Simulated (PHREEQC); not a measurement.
H3PO4 is added in steps, without added water, to 1 kg of water holding 0.0085 mol/kgw TMAH, 0.00013 mol/kgw H4SiO4 and 0.00013 mol/kgw Na2CO3, at 20 °C. O2 is buffered at 0.21 atm. The system is closed to CO2. Nothing may precipitate in this run.

Base run: PHREEQC, ion-association model, wateq4f.dat. Each further column changes one thing. The table gives pH.

| H3PO4 added (mol) | base | Debye-Hückel limiting law | metal-ligand complexes left out | all activity coefficients set to 1 | Davies equation for every ion |
|---|---|---|---|---|---|
| 0 | 12.05 | 12.04 | 12.05 | 12.09 | 12.05 |
| 0.001687 | 11.77 | 11.76 | 11.77 | 11.83 | 11.77 |
| 0.003375 | 11.22 | 11.21 | 11.22 | 11.31 | 11.22 |
| 0.005063 | 7.46 | 7.43 | 7.46 | 7.60 | 7.45 |
| 0.00675 | 6.68 | 6.66 | 6.68 | 6.82 | 6.68 |
| 0.008438 | 5.67 | 5.65 | 5.67 | 5.79 | 5.66 |
| 0.009562 | 3.44 | 3.45 | 3.44 | 3.45 | 3.45 |
| 0.01125 | 2.97 | 2.97 | 2.97 | 2.98 | 2.97 |
| 0.01294 | 2.76 | 2.77 | 2.76 | 2.77 | 2.77 |
| 0.01463 | 2.63 | 2.63 | 2.63 | 2.64 | 2.63 |
| 0.01631 | 2.53 | 2.54 | 2.53 | 2.54 | 2.54 |
| 0.018 | 2.46 | 2.46 | 2.46 | 2.46 | 2.46 |

(CH3)4N+ isn't in the database: it is added as a free cation with an ion size of 4 Å. H3PO4, which wateq4f.dat lacks, is added to it with the constant of phreeqc.dat.
